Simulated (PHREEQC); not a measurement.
K2CO3 is added in steps, without added water, to 1 kg of water holding 2.6 mmol/kgw (NH4)2SO4, 4.2 mmol/kgw NH4HF2 and 0.00023 mmol/kgw H4SiO4, at 20 °C. O2 is buffered at 0.21 atm. The system is closed to CO2. Only these solids could form: Chalcedony.

Base run: PHREEQC, ion-association model, wateq4f.dat. Each further column changes one thing. The table gives H4SiO4 (mol/kgw).

| K2CO3 added (mol) | base | (NH4)2SO4 from 0.0026 to 0.0039 mol/kgw | (NH4)2SO4 from 0.0026 to 0.013 mol/kgw | NH4HF2 replaced by (CH3)4NF at the same molality | no solid may form |
|---|---|---|---|---|---|
| 0 | 9.01e-11 | 9.02e-11 | 9.30e-11 | 2.30e-7 | 9.01e-11 |
| 0.0028 | 2.30e-7 | 2.30e-7 | 2.30e-7 | 1.70e-7 | 2.30e-7 |
| 0.007 | 2.01e-7 | 2.07e-7 | 2.19e-7 | 9.08e-8 | 2.01e-7 |
| 0.0112 | 1.55e-7 | 1.69e-7 | 2.03e-7 | 5.77e-8 | 1.55e-7 |
| 0.014 | 1.28e-7 | 1.45e-7 | 1.92e-7 | 4.65e-8 | 1.28e-7 |
| 0.0168 | 1.08e-7 | 1.25e-7 | 1.80e-7 | 3.92e-8 | 1.08e-7 |
| 0.021 | 8.63e-8 | 1.01e-7 | 1.63e-7 | 3.19e-8 | 8.63e-8 |
| 0.0252 | 7.18e-8 | 8.48e-8 | 1.48e-7 | 2.71e-8 | 7.18e-8 |
| 0.028 | 6.45e-8 | 7.64e-8 | 1.38e-7 | 2.47e-8 | 6.45e-8 |

SiF6-2 is the database's only silicon fluoride. Carbamate, which ammonia and carbonate form, is missing from the database. (CH3)4N+ isn't in the database: it is added as a free cation with an ion size of 4 Å.
